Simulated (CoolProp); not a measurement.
The fluid at 298.15 K and 0.0544 MPa is compressed adiabatically to 0.118 MPa with isentropic efficiency 0.8. The same conditions are run with several fluids, on thermodynamics alone (safety and materials aside).

Model: reference Helmholtz-energy equation of state of each fluid (c-C4F8 (RC318): Platzer 1990; CH3F (R41): Lemmon 2006; isobutene: Lemmon 2005; R1233zd(E): Akasaka 2022; R1234yf: Lemmon 2022), in CoolProp. The equations of Platzer and Polt are older, rougher fits.

**Question.** Rank c-C4F8 (RC318), CH3F (R41), isobutene, R1233zd(E), R1234yf by work (kJ/kg), highest first.

**Answer.** CH3F (R41) (76.4), isobutene (43.5), R1234yf (21.4), R1233zd(E) (18.5), c-C4F8 (RC318) (12.0)

```json
[
 {"fluid": "c-C4F8 (RC318)", "final temperature (K)": "314.0", "final density (kg/m³)": "9.31"},
 {"fluid": "CH3F (R41)", "final temperature (K)": "364.4", "final density (kg/m³)": "1.33"},
 {"fluid": "isobutene", "final temperature (K)": "325.7", "final density (kg/m³)": "2.50"},
 {"fluid": "R1233zd(E)", "final temperature (K)": "322.6", "final density (kg/m³)": "5.94"},
 {"fluid": "R1234yf", "final temperature (K)": "322.3", "final density (kg/m³)": "5.12"}
]
```
